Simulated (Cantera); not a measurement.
Predominance diagram of Mg at 1100 K against the partial pressures of O₂ and Cl₂ (log10, bar). Standard-state values (1 bar) from the NASA 1993 polynomials, evaluated with Cantera. Candidates: Mg(l), MgCl₂(l), MgO(s). Only these pure phases compete in this equilibrium. Not in the tables: oxide halides.

Which phase is stable at these pairs, and which metal-bearing vapour leads over it? (-3.1, -5.5); (0, -10.9); (-4.6, -10.9); (-13.8, -12); (-21.5, -12); (-15.3, -5.5); (-21.5, -3.3)


```
log p(O₂)  log p(Cl₂)     phase  chief vapour  log p (bar)
---------  ----------  --------  ------------  -----------
-3.1             -5.5    MgO(s)         MgCl₂         -7.2
0               -10.9    MgO(s)         MgCl₂        -14.2
-4.6            -10.9    MgO(s)         MgCl₂        -11.9
-13.8             -12    MgO(s)         MgCl₂         -8.4
-21.5             -12    MgO(s)         MgCl₂         -4.5
-15.3            -5.5  MgCl₂(l)         MgCl₂         -2.8
-21.5            -3.3  MgCl₂(l)         MgCl₂         -2.8
```
